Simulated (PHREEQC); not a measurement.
PHREEQC input (ion-association model, wateq4f.dat):

```
SOLUTION 1
  temp 90
  units mg/L
  pH 2
  pe 12.4
  Na 259 charge
  K 123
  Ca 265
  Mg 136
  Cl 490
  S(6) 2140 as SO4
  N(5) 1.25 as NO3
END
```

Output:

```
Initial solution 1.

-----------------------------Solution composition------------------------------

	Elements           Molality       Moles

	Ca                6.634e-03   6.634e-03
	Cl                1.387e-02   1.387e-02
	K                 3.156e-03   3.156e-03
	Mg                5.613e-03   5.613e-03
	N(5)              2.023e-05   2.023e-05
	Na                5.430e-03   5.430e-03  Charge balance
	S(6)              2.235e-02   2.235e-02

----------------------------Description of solution----------------------------

                                       pH  =   2.000
                                       pe  =  12.400
                        Activity of water  =   0.999
                 Ionic strength (mol/kgw)  =   4.965e-02
                       Mass of water (kg)  =   1.000e+00
                 Total alkalinity (eq/kg)  =  -2.551e-02
                       Temperature (°C)  =  90.00
                  Electrical balance (eq)  =   6.578e-13
 Percent error, 100*(Cat-|An|)/(Cat+|An|)  =   0.00
                               Iterations  =   9
                                  Total H  = 1.110379e+02
                                  Total O  = 5.559569e+01

----------------------------Distribution of species----------------------------

                                               Log       Log       Log    mole V
   Species          Molality    Activity  Molality  Activity     Gamma  cm³/mol

   H+              1.195e-02   1.000e-02    -1.922    -2.000    -0.078      0.00
   OH-             4.701e-11   3.708e-11   -10.328   -10.431    -0.103     (0)
   H2O             5.551e+01   9.989e-01     1.744    -0.000     0.000     18.66
Ca            6.634e-03
   Ca+2            4.940e-03   2.107e-03    -2.306    -2.676    -0.370     (0)
   CaSO4           1.359e-03   1.374e-03    -2.867    -2.862     0.005     (0)
   CaHSO4+         3.356e-04   2.678e-04    -3.474    -3.572    -0.098     (0)
   CaOH+           4.294e-14   3.493e-14   -13.367   -13.457    -0.090     (0)
Cl            1.387e-02
   Cl-             1.387e-02   1.096e-02    -1.858    -1.960    -0.102     (0)
H(0)          1.304e-32
   H2              6.520e-33   6.595e-33   -32.186   -32.181     0.005     (0)
K             3.156e-03
   K+              3.051e-03   2.411e-03    -2.516    -2.618    -0.102     (0)
   KSO4-           1.056e-04   8.533e-05    -3.976    -4.069    -0.093     (0)
Mg            5.613e-03
   Mg+2            3.123e-03   1.369e-03    -2.505    -2.864    -0.358     (0)
   MgSO4           2.490e-03   2.519e-03    -2.604    -2.599     0.005     (0)
   MgOH+           7.518e-11   6.148e-11   -10.124   -10.211    -0.087     (0)
N(5)          2.023e-05
   NO3-            2.023e-05   1.584e-05    -4.694    -4.800    -0.106     (0)
Na            5.430e-03
   Na+             5.356e-03   4.291e-03    -2.271    -2.367    -0.096     (0)
   NaSO4-          7.411e-05   5.989e-05    -4.130    -4.223    -0.093     (0)
O(0)          3.156e-11
   O2              1.578e-11   1.596e-11   -10.802   -10.797     0.005     (0)
S(6)          2.235e-02
   HSO4-           1.322e-02   1.057e-02    -1.879    -1.976    -0.097     (0)
   SO4-2           4.765e-03   1.986e-03    -2.322    -2.702    -0.380     (0)
   MgSO4           2.490e-03   2.519e-03    -2.604    -2.599     0.005     (0)
   CaSO4           1.359e-03   1.374e-03    -2.867    -2.862     0.005     (0)
   CaHSO4+         3.356e-04   2.678e-04    -3.474    -3.572    -0.098     (0)
   KSO4-           1.056e-04   8.533e-05    -3.976    -4.069    -0.093     (0)
   NaSO4-          7.411e-05   5.989e-05    -4.130    -4.223    -0.093     (0)

------------------------------Saturation indices-------------------------------

  Phase               SI** log IAP   log K(363 K,   1 atm)

  Brucite         -12.15      1.14   13.28  Mg(OH)2
  Epsomite         -3.80     -5.57   -1.77  MgSO4:7H2O
  Gypsum           -0.59     -5.38   -4.79  CaSO4:2H2O
  H2(g)           -28.80    -32.18   -3.38  H2
  H2O(g)           -0.13     -0.00    0.13  H2O
  Halite           -6.03     -4.33    1.70  NaCl
  Mirabilite       -8.82     -7.44    1.38  Na2SO4:10H2O
  O2(g)            -7.68    -10.80   -3.11  O2
  Portlandite     -17.41      1.32   18.73  Ca(OH)2
  Thenardite       -7.18     -7.44   -0.25  Na2SO4

**For a gas, SI = log10(fugacity). Fugacity = pressure * phi / 1 atm.
  For ideal gases, phi = 1.
```

No solid was allowed to form. Complexes and solids missing from the database can't appear. Away from 25 °C the constants follow the database's enthalpies or fits; those with neither stay at their 25 °C values. Rows of some solids may be left out of the saturation table. Solids whose constants lack an enthalpy keep their 25 °C log K in the table.
